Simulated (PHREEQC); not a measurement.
Solution (25 °C): 5.9 mmol/kgw HF, 9.9 mmol/kgw NH4F and 33 mmol/kgw (NH4)2SiF6. Closed to the air; pH follows from the charge balance.

The numbers come from PHREEQC with the ion-association model, wateq4f.dat.

Q: Give the saturation index SI = log(IAP/K) of SiO2(a) (SiO2), Chalcedony (SiO2), Quartz (SiO2), before anything precipitates. Which could form?

A: SiO2(a) -3.31; Chalcedony -2.47; Quartz -2.04. All of them are undersaturated. (pH 3.35.)

SiF6-2 is the database's only silicon fluoride.
